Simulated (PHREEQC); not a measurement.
Ca(OH)2 is added in steps, without added water, to 1 kg of water holding 0.013 mol/kgw CdCl2, 0.0002 mol/kgw KCl and 0.0036 mol/kgw NiCl2, at 20 °C. Oxygen alone is held at its pressure in air (log pO2 = -0.68). CO2 from the air is kept out. Solids allowed: Portlandite, Cd(OH)2, CdOHCl, Ni(OH)2. Others were left out.

Base run: PHREEQC, ion-association model, wateq4f.dat. Each further column changes one thing. The table gives pH.

```
Ca(OH)2 added (mol)   base  all activity coefficients set to 1  Davies equation for every ion  metal-ligand complexes left out  Debye-Hückel limiting law
-------------------  -----  ----------------------------------  -----------------------------  -------------------------------  -------------------------
0                     5.83                                5.72                           5.84                             6.12                       5.87
0.015                 8.60                                8.55                           8.60                             8.46                       8.62
0.03                 12.39                               12.42                          12.40                            12.39                      12.38
0.045                12.57                               12.43                          12.58                            12.57                      12.66
0.055                12.57                               12.43                          12.58                            12.57                      12.66
0.07                 12.57                               12.43                          12.58                            12.57                      12.66
0.085                12.57                               12.43                          12.58                            12.57                      12.66
0.1                  12.57                               12.43                          12.58                            12.57                      12.66
```

The database's Ni(OH)2 is the aged solid; a fresh precipitate is more soluble.
